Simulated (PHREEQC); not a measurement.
PHREEQC input (ion-association model, phreeqc.dat):

```
SOLUTION 1
  temp 85
  units mol/kgw
  pH 7 charge
  Cl 0.53
  Cu(2) 0.15
  S(6) 0.04
  Na 0.23
END
```

Output (species under 1e-08 mol/kgw left out):

```
Initial solution 1.

-----------------------------Solution composition------------------------------

	Elements           Molality       Moles

	Cl                5.300e-01   5.300e-01
	Cu(2)             1.500e-01   1.500e-01
	Na                2.300e-01   2.300e-01
	S(6)              4.000e-02   4.000e-02

----------------------------Description of solution----------------------------

                                       pH  =   1.422      Charge balance
                                       pe  =   4.000
    Specific Conductance (µS/cm,  85°C)  = 119086
                        Density (g/cm³)  =   0.99694
                               Volume (L)  =   1.04072
                        Activity of water  =   0.985
                 Ionic strength (mol/kgw)  =   4.939e-01
                       Mass of water (kg)  =   1.000e+00
                 Total alkalinity (eq/kg)  =  -8.000e-02
                       Temperature (°C)  =  85.00
                  Electrical balance (eq)  =  -1.769e-13
 Percent error, 100*(Cat-|An|)/(Cat+|An|)  =  -0.00
                               Iterations  =  10
                                  Total H  = 1.110924e+02
                                  Total O  = 5.566622e+01

----------------------------Distribution of species----------------------------

                                               Log       Log       Log    mole V
   Species          Molality    Activity  Molality  Activity     Gamma  cm³/mol

   H+              5.100e-02   3.788e-02    -1.292    -1.422    -0.129      0.00
   H2O             5.551e+01   9.852e-01     1.744    -0.006     0.000     18.60
Cl            5.300e-01
   Cl-             4.062e-01   2.508e-01    -0.391    -0.601    -0.209     18.16
   CuCl+           9.849e-02   6.101e-02    -1.007    -1.215    -0.208     -5.90
   CuCl2           1.259e-02   1.410e-02    -1.900    -1.851     0.049     68.41
   CuCl3-          4.908e-05   3.041e-05    -4.309    -4.517    -0.208     (0)
   CuCl4-2         6.697e-07   1.215e-07    -6.174    -6.915    -0.741     (0)
Cu(2)         1.500e-01
   CuCl+           9.849e-02   6.101e-02    -1.007    -1.215    -0.208     -5.90
   Cu+2            3.652e-02   7.833e-03    -1.437    -2.106    -0.669    -26.60
   CuCl2           1.259e-02   1.410e-02    -1.900    -1.851     0.049     68.41
   CuSO4           2.358e-03   2.642e-03    -2.627    -2.578     0.049     17.11
   CuCl3-          4.908e-05   3.041e-05    -4.309    -4.517    -0.208     (0)
   CuCl4-2         6.697e-07   1.215e-07    -6.174    -6.915    -0.741     (0)
Na            2.300e-01
   Na+             2.281e-01   1.558e-01    -0.642    -0.807    -0.165      0.87
   NaSO4-          1.888e-03   1.255e-03    -2.724    -2.902    -0.178     16.03
S(6)          4.000e-02
   HSO4-           2.900e-02   2.039e-02    -1.538    -1.690    -0.153     42.22
   SO4-2           6.751e-03   1.170e-03    -2.171    -2.932    -0.761     19.09
   CuSO4           2.358e-03   2.642e-03    -2.627    -2.578     0.049     17.11
   NaSO4-          1.888e-03   1.255e-03    -2.724    -2.902    -0.178     16.03

------------------------------Saturation indices-------------------------------

  Phase               SI** log IAP   log K(358 K,   1 atm)

  H2(g)           -11.09    -14.21   -3.12  H2
  H2O(g)           -0.25     -0.01    0.25  H2O
  Halite           -3.02     -1.41    1.61  NaCl
  O2(g)           -44.74    -47.86   -3.11  O2

**For a gas, SI = log10(fugacity). Fugacity = pressure * phi / 1 atm.
  For ideal gases, phi = 1.
```

No solid was allowed to form. Away from 25 °C the constants follow the database's enthalpies or fits; those with neither stay at their 25 °C values. Rows of some solids may be left out of the saturation table. The pe isn't typed and stays at its default of 4, so the indices of metals, sulfur and redox gases mean little. The printed conductance leaves out ions that have no diffusion coefficient in the database. Solids whose constants lack an enthalpy keep their 25 °C log K in the table.
